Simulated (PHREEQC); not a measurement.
Ca(OH)2 is added in steps, without added water, to 1 kg of water holding 0.0084 mol/kgw CaCl2, 3.9e-05 mol/kgw NaF and 3.2e-05 mol/kgw MgSO4, at 25 °C. Oxygen is held at 0.21 atm. No CO2 enters from the air. Solids allowed: Gypsum, Fluorite, Brucite, Portlandite, Halite, Mirabilite, Epsomite. Others were left out.

Base run: PHREEQC, ion-association model, wateq4f.dat. Each further column changes one thing. The table gives pH.

```csv
Ca(OH)2 added (mol),base,temperature from 25 to 65 °C,MgSO4 from 3.2e-05 to 6.4e-06 mol/kgw,MgSO4 left out,no solid may form
0,6.99,6.47,6.99,6.99,6.99
0.00071,11.04,9.98,11.05,11.05,11.05
0.00142,11.34,10.28,11.34,11.35,11.34
0.002485,11.58,10.53,11.58,11.58,11.58
0.003195,11.68,10.63,11.69,11.69,11.69
0.003905,11.77,10.72,11.77,11.77,11.77
0.004615,11.84,10.79,11.84,11.84,11.84
0.00568,11.93,10.88,11.93,11.93,11.93
0.00639,11.97,10.93,11.98,11.98,11.98
0.0071,12.02,10.97,12.02,12.02,12.02
```

 Away from 25 °C the constants follow the database's enthalpies or fits; those with neither stay at their 25 °C values. In at least one series the solution becomes supersaturated in solids that the run did not let form, among them Brucite. Solids allowed in the column 'MgSO4 left out': Fluorite, Portlandite, Halite.
